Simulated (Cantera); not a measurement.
# Thermodynamics of metals in furnace atmospheres, feed Fe + H₂S + H₂

Charge: 1 mol Fe, 0.47 mol H₂S, a varied amount of H₂, at 350000 Pa.

Cantera equilibrium calculation (NASA polynomials, part measured and part estimated; ideal gas, pure solids and liquids). Candidate condensed phases: Fe, FeS, FeS₂, S; 8 gas species. Metal and sulfide melt together well below either melting point, which pure phases cannot show. Mutual solubility and eutectic melting of coexisting phases are not modelled. FeS: taken at fixed stoichiometry. The numbers say what is thermodynamically allowed, not how fast it happens.

Question: Map the stable condensed phases over T = 800, 900, 1000, 1100, 1200, 1300, 1400, 1500, 1600, 1700 K and n(H₂) in mol = 1.1, 1.7, 2.7, 4.1, 6.4, 10, 16, 24, 38, 59, 92, 140, 220.

Answer: 
```
T in K \ n(H₂) in mol
         1.1 1.7 2.7 4.1 6.4  10  16  24  38  59  92 140 220
   1700    A   A   A   A   A   A   A   B   B   B   B   B   B
   1600    A   A   A   A   A   A   A   A   B   B   B   B   B
   1500    A   A   A   A   A   A   A   A   B   B   B   B   B
   1400    A   A   A   A   A   A   A   A   A   B   B   B   B
   1300    A   A   A   A   A   A   A   A   A   A   B   B   B
   1200    A   A   A   A   A   A   A   A   A   A   A   B   B
   1100    A   A   A   A   A   A   A   A   A   A   A   A   B
   1000    A   A   A   A   A   A   A   A   A   A   A   A   A
    900    A   A   A   A   A   A   A   A   A   A   A   A   A
    800    A   A   A   A   A   A   A   A   A   A   A   A   A
```
A: Fe + FeS; B: Fe.
